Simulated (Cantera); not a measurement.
Input (Python, Cantera) and output of one run.

```python
import numpy as np
import cantera as ct

gas_names = """
    N2O B2O3 N O2 B2O2
""".split()
cond_names = """
    B(b) B(L) BN(s)
""".split()


# ... load() reads the species with a 1 bar reference pressure and builds the phases ...
species = {s.name: s for s in load("nasa_gas.yaml", gas_names) + load("nasa_condensed.yaml", cond_names)}
# Each term lists the table entries of one substance; the one whose range holds T is used.
reactions = {
    '3 N2O(g) + 2 B = B2O3(g) + 6 N(g)':
        [(-3, ['N2O']), (-2, ['B(b)', 'B(L)']), (1, ['B2O3']), (6, ['N'])],
    '4 N(g) + 2 B2O3(g) = 3 O2(g) + 4 BN':
        [(-4, ['N']), (-2, ['B2O3']), (3, ['O2']), (4, ['BN(s)'])],
    '3 B2O3(g) + 2 BN = N2O(g) + 4 B2O2(g)':
        [(-3, ['B2O3']), (-2, ['BN(s)']), (1, ['N2O']), (4, ['B2O2'])],
}


def pick(names, T):
    return next(species[n] for n in names if species[n].thermo.min_temp <= T <= species[n].thermo.max_temp)


results = []
for label, terms in reactions.items():
    print(label)
    print("     T/K   dH/kJ  dS/(J/K)   dG/kJ   log10 K")
    for T in [300, 1798, 1948, 2098, 2248, 2398, 2548, 2698]:
        used = [(nu, pick(names, T)) for nu, names in terms]
        dH = sum(nu * s.thermo.h(T) for nu, s in used) / 1e6
        dS = sum(nu * s.thermo.s(T) for nu, s in used) / 1e3
        dG = dH - T * dS / 1e3
        logK = -dG * 1e6 / (ct.gas_constant * T * np.log(10))
        results.append((label, T, dH, dS, dG, logK, [s.name for _, s in used]))
        print(f"{T:8g} {dH:8.1f} {dS:8.1f} {dG:8.1f} {logK:8.2f}")
```

Output:

```
3 N2O(g) + 2 B = B2O3(g) + 6 N(g)
     T/K   dH/kJ  dS/(J/K)   dG/kJ   log10 K
     300   1755.4    532.2   1595.7  -277.83
    1798   1768.3    563.3    755.4   -21.94
    1948   1766.5    562.4    670.9   -17.99
    2098   1764.4    561.4    586.7   -14.61
    2248   1762.1    560.3    502.5   -11.68
    2398   1658.9    516.4    420.6    -9.16
    2548   1655.9    515.1    343.3    -7.04
    2698   1652.8    514.0    266.1    -5.15
4 N(g) + 2 B2O3(g) = 3 O2(g) + 4 BN
     T/K   dH/kJ  dS/(J/K)   dG/kJ   log10 K
     300  -1222.5   -506.5  -1070.6   186.40
    1798  -1221.6   -523.7   -280.0     8.13
    1948  -1218.6   -522.1   -201.6     5.41
    2098  -1215.6   -520.6   -123.4     3.07
    2248  -1212.5   -519.2    -45.4     1.06
    2398  -1209.4   -517.9     32.4    -0.71
    2548  -1206.4   -516.6    110.0    -2.25
    2698  -1203.4   -515.5    187.4    -3.63
3 B2O3(g) + 2 BN = N2O(g) + 4 B2O2(g)
     T/K   dH/kJ  dS/(J/K)   dG/kJ   log10 K
     300   1267.2    309.7   1174.3  -204.47
    1798   1259.8    311.2    700.2   -20.34
    1948   1257.7    310.1    653.6   -17.52
    2098   1255.7    309.1    607.1   -15.12
    2248   1253.7    308.2    560.8   -13.03
    2398   1251.8    307.4    514.7   -11.21
    2548   1250.1    306.7    468.6    -9.61
    2698   1248.3    306.0    422.6    -8.18
```

Standard-state values (1 bar) from the NASA 1993 polynomials, evaluated with Cantera. Condensed species are held in their standard states even where they would react or evaporate.
